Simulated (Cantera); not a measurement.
Source: NASA polynomial tables (part measured, part estimated), evaluated in Cantera. Values are per mole of reaction as written; species without (g) are pure solids or liquids, kept so even where they would boil at 1 bar.

4 H2(g) + 2 BN + Cl2(g) → 2 NH4Cl + 2 B

```json
[
 {"T (K)": "425", "ΔH° (kJ)": "-124.4", "ΔS° (J/K)": "-566.1", "ΔG° (kJ)": "116.2", "log10 K": "-14.28"},
 {"T (K)": "500", "ΔH° (kJ)": "(withheld)", "ΔS° (J/K)": "(withheld)", "ΔG° (kJ)": "(withheld)", "log10 K": "(withheld)"},
 {"T (K)": "575", "ΔH° (kJ)": "(withheld)", "ΔS° (J/K)": "(withheld)", "ΔG° (kJ)": "(withheld)", "log10 K": "(withheld)"},
 {"T (K)": "650", "ΔH° (kJ)": "(withheld)", "ΔS° (J/K)": "(withheld)", "ΔG° (kJ)": "(withheld)", "log10 K": "(withheld)"},
 {"T (K)": "725", "ΔH° (kJ)": "(withheld)", "ΔS° (J/K)": "(withheld)", "ΔG° (kJ)": "(withheld)", "log10 K": "(withheld)"}
]
```

Some entries are withheld; supply them.


- 500, ΔH° (kJ): -115.1
- 500, ΔS° (J/K): -545.7
- 500, ΔG° (kJ): 157.7
- 500, log10 K: -16.48
- 575, ΔH° (kJ): -114.4
- 575, ΔS° (J/K): -544.4
- 575, ΔG° (kJ): 198.6
- 575, log10 K: -18.04
- 650, ΔH° (kJ): -112.7
- 650, ΔS° (J/K): -541.6
- 650, ΔG° (kJ): 239.3
- 650, log10 K: -19.23
- 725, ΔH° (kJ): -109.9
- 725, ΔS° (J/K): -537.5
- 725, ΔG° (kJ): 279.8
- 725, log10 K: -20.16
